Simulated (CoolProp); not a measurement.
A single-stage vapour-compression cycle with the fluid: evaporating at 249.15 K (dew point), condensing at 302.15 K (bubble point), superheat 10 K, subcooling 5 K, compressor efficiency 0.8, no pressure losses. The same conditions are run with several fluids, on thermodynamics alone (safety and materials aside).

Values from CoolProp's reference Helmholtz-energy equation of state of each fluid (R404A: Lemmon 2003; dimethyl ether: Wu 2011; R22: Kamei 1995; R115: Lemmon 2016; R1234yf: Lemmon 2022; CH2F2 (R32): Tillner-Roth 1997). Blends and air are pseudo-pure fits.

Problem. Rank R404A, dimethyl ether, R22, R115, R1234yf, CH2F2 (R32) by cooling COP, highest first.

Solution. dimethyl ether (3.17), R22 (3.05), R1234yf (2.97), CH2F2 (R32) (2.92), R404A (2.83), R115 (2.80)

```json
[
 {"fluid": "R404A", "pressure ratio": "5.41", "discharge temperature (K)": "326.7", "refrigerating effect (kJ/kg)": "127", "volumetric capacity (kJ/m³)": "1600"},
 {"fluid": "dimethyl ether", "pressure ratio": "6.31", "discharge temperature (K)": "346.2", "refrigerating effect (kJ/kg)": "366", "volumetric capacity (kJ/m³)": "848"},
 {"fluid": "R22", "pressure ratio": "5.54", "discharge temperature (K)": "355.7", "refrigerating effect (kJ/kg)": "173", "volumetric capacity (kJ/m³)": "1530"},
 {"fluid": "R115", "pressure ratio": "5.25", "discharge temperature (K)": "310.6", "refrigerating effect (kJ/kg)": "76.9", "volumetric capacity (kJ/m³)": "1120"},
 {"fluid": "R1234yf", "pressure ratio": "5.96", "discharge temperature (K)": "317.3", "refrigerating effect (kJ/kg)": "124", "volumetric capacity (kJ/m³)": "878"},
 {"fluid": "CH2F2 (R32)", "pressure ratio": "5.40", "discharge temperature (K)": "379.8", "refrigerating effect (kJ/kg)": "275", "volumetric capacity (kJ/m³)": "2500"}
]
```
